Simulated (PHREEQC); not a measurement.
PHREEQC input (ion-association model, phreeqc.dat):

```
SOLUTION 1
  temp 25
  units mmol/kgw
  pH 7 charge
END
USE solution 1
INCREMENTAL_REACTIONS true
KINETICS 1
  Pyrite
    -m0 2.3
    -parms 1.8 0.67 0.5 -0.11
  -steps 6250 6250 6250 6250 6250 6250 6250 6250 6250 6250 6250 6250 6250 6250 6250 6250
  -cvode true
EQUILIBRIUM_PHASES 1
  Goethite 0 0
  O2(g) -0.68 10
SELECTED_OUTPUT 1
  -reset false
  -pH true
  -pe true
  -ionic_strength true
  -water true
  -kinetic_reactants Pyrite
  -totals Fe S Fe(2) Fe(3) S(-2) S(6)
  -molalities H+ Fe+2 SO4-2 OH- O2 HSO4- S-2 HS- H2S FeOH+
    Fe(OH)3- FeSO4 FeHSO4+ Fe(HS)2 Fe(HS)3- Fe+3 FeOH+2 Fe(OH)2+ Fe(OH)3 Fe(OH)4-
    Fe(OH)2 Fe2(OH)2+4 Fe3(OH)4+5 FeSO4+ FeHSO4+2 Fe(SO4)2-
  -equilibrium_phases Goethite
  -saturation_indices Pyrite
PRINT
  -reset false
END
```

Selected output (columns that matter, 16 of 16 rows; time (s) added in front):

```
time (s)	pH	mu	Fe	S	m_H+	m_SO4-2	m_OH-	m_HSO4-	m_Fe+3	m_FeOH+2	Goethite	si_Pyrite	k_Pyrite	dk_Pyrite
6250	3.0682	0.0013164	1.0948e-09	0.00045984	0.00088812	0.00042829	1.2338e-11	3.1551e-05	8.825e-11	5.5385e-10	0.00022992	-230.75	2.2998	-0.00022992
12500	2.8117	0.0023843	5.4896e-09	0.00085981	0.0016221	0.00076226	6.9264e-12	9.7554e-05	5.7652e-10	1.9004e-09	0.00042989	-229.27	2.2996	-0.00019998
18750	2.6643	0.0033515	1.6102e-08	0.0012403	0.0022958	0.0010556	4.9794e-12	0.00018468	1.7145e-09	3.8845e-09	0.00062011	-228.43	2.2994	-0.00019022
25000	2.561	0.0042519	3.5948e-08	0.0016088	0.0029302	0.0013216	3.9548e-12	0.00028716	3.6989e-09	6.4304e-09	0.00080431	-227.85	2.2992	-0.00018423
31250	2.4816	0.0051025	6.7973e-08	0.0019686	0.0035355	0.001567	3.3152e-12	0.0004016	6.6973e-09	9.4885e-09	0.0009842	-227.4	2.299	-0.00017992
37500	2.4173	0.0059137	1.1502e-07	0.0023218	0.0041176	0.001796	2.8744e-12	0.00052572	1.0858e-08	1.3023e-08	0.0011607	-227.04	2.2988	-0.00017657
43750	2.3633	0.0066925	1.7983e-07	0.0026696	0.0046807	0.0020115	2.5505e-12	0.0006579	1.6317e-08	1.7006e-08	0.0013345	-226.75	2.2987	-0.00017385
50000	2.3167	0.0074438	2.6505e-07	0.0030127	0.0052278	0.0022156	2.3012e-12	0.00079693	2.3197e-08	2.1416e-08	0.001506	-226.49	2.2985	-0.00017157
56250	2.2759	0.0081713	3.7321e-07	0.003352	0.005761	0.0024098	2.1029e-12	0.00094188	3.1617e-08	2.6235e-08	0.0016755	-226.27	2.2983	-0.0001696
62500	2.2395	0.0088782	5.0679e-07	0.0036878	0.0062821	0.0025953	1.941e-12	0.001092	4.1685e-08	3.1447e-08	0.0018432	-226.07	2.2982	-0.00016788
68750	2.2067	0.0095666	6.6817e-07	0.0040205	0.0067924	0.0027732	1.8059e-12	0.0012467	5.3506e-08	3.7039e-08	0.0020094	-225.89	2.298	-0.00016634
75000	2.1768	0.010239	8.5966e-07	0.0043505	0.007293	0.0029443	1.6912e-12	0.0014055	6.7181e-08	4.3e-08	0.0021742	-225.73	2.2978	-0.00016496
81250	2.1494	0.010896	1.0835e-06	0.004678	0.0077849	0.0031092	1.5926e-12	0.0015679	8.2804e-08	4.932e-08	0.0023377	-225.58	2.2977	-0.00016371
87500	2.1241	0.011539	1.3419e-06	0.0050032	0.0082689	0.0032684	1.5068e-12	0.0017336	1.0047e-07	5.599e-08	0.0025	-225.45	2.2975	-0.00016257
93750	2.1006	0.01217	1.6371e-06	0.0053263	0.0087455	0.0034225	1.4313e-12	0.0019022	1.2026e-07	6.3002e-08	0.0026612	-225.32	2.2973	-0.00016151
100000	2.0787	0.01279	1.971e-06	0.0056474	0.0092153	0.0035719	1.3643e-12	0.0020737	1.4227e-07	7.0349e-08	0.0028214	-225.2	2.2972	-0.00016053
```
